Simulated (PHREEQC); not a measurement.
Predominance of Ag at 25 °C: total Ag 1e-05 mol/kgw, S(6) 0.03, in an inert sodium salt; pH is set by adding NaOH or an inert acid, and the ionic strength runs from 0.10 to 0.26 mol/kgw over the map. No CO2 enters from the air. The second axis is pe, inside the stability field of water, with full redox equilibrium. Only these solids could form: Ag2O, Ag2SO4, Acanthite, AgMetal.  Each point names the form that holds most of the Ag.

The numbers come from PHREEQC with the ion-association model, wateq4f.dat.

Problem. Which form predominates at each of these points? (1) pH 3, pe 0 (Eh 0.00 V); (2) pH 3, pe 14 (Eh 0.83 V); (3) pH 13, pe -10 (Eh -0.59 V); (4) pH 4, pe 12 (Eh 0.71 V); (5) pH 5, pe -2 (Eh -0.12 V); (6) pH 10, pe 0 (Eh 0.00 V).

Solution. (1) Acanthite (solid); (2) Ag+; (3) AgMetal (solid); (4) Ag+; (5) Acanthite (solid); (6) AgMetal (solid).

Phases and species missing from the database can't appear, and slow reactions may keep a real system off this map.
